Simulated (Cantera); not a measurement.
Source: NASA polynomial tables (part measured, part estimated), evaluated in Cantera. Values are per mole of reaction as written; species without (g) are pure solids or liquids, kept so even where they would boil at 1 bar.

2 NH3(g) + 3 CaF2 ⇌ 2 NF3(g) + 3 Ca(g) + 6 H(g), with ΔH° = 5347.6 kJ and ΔS° = 1083.4 J/K at 300 K.

Problem. How far is the shortcut ΔG° ≈ ΔH°(300 K) − T·ΔS°(300 K) from the full temperature-dependent value at 1898, 1998, 2098, 2198, 2298, 2398, 2498, 2598, 2698, 2798, 2898 K?

Solution. 
```tsv
T (K)	shortcut (kJ)	full (kJ)	difference (kJ)	difference in log10 K	condensed phases
1898	3291.2	3324.8	-33.6	0.92	CaF2(l)
1998	3182.9	3228.4	-45.5	1.19	CaF2(l)
2098	3074.6	3132.4	-57.8	1.44	CaF2(l)
2198	2966.2	3036.8	-70.6	1.68	CaF2(l)
2298	2857.9	2941.6	-83.7	1.90	CaF2(l)
2398	2749.5	2846.8	-97.3	2.12	CaF2(l)
2498	2641.2	2752.3	-111.2	2.32	CaF2(l)
2598	2532.8	2658.2	-125.4	2.52	CaF2(l)
2698	2424.5	2564.5	-140.0	2.71	CaF2(l)
2798	2316.2	2471.0	-154.8	2.89	CaF2(l)
2898	2207.8	2377.8	-170.0	3.06	CaF2(l)
```
The shortcut ignores heat capacities and the phase changes listed.
